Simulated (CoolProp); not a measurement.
The numbers come from the reference Helmholtz-energy equation of state, Akasaka 2012 in CoolProp.

Q: For CF3OCH3 (HFE-143m), give the phase and the cv (kJ/(kg K)), Joule-Thomson coefficient (K/MPa), isothermal compressibility (1/MPa) at 268.5 K and 148 kPa.

A: 
- 268.5 K and 148 kPa: gas; cv 0.804, Joule-Thomson coefficient 36.3, isothermal compressibility 7.17
